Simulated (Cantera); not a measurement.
Input: 1 mol C, 0.066 mol CO2, 3.4 mol N2, held at 2573.15 K.

These are equilibrium values from Cantera (NASA tables, ideal gas, pure condensed phases), not measurements of a reactor. Candidate condensed phases: C; 24 gas species. Rates play no part.

Question: At 40000 Pa, list the 4 most abundant gas species with their mole fractions, and the condensed phases.

Answer: N2 0.962, CO 0.0374, CN 0.000288, C2N2 0.000114. Condensed: C(graphite).
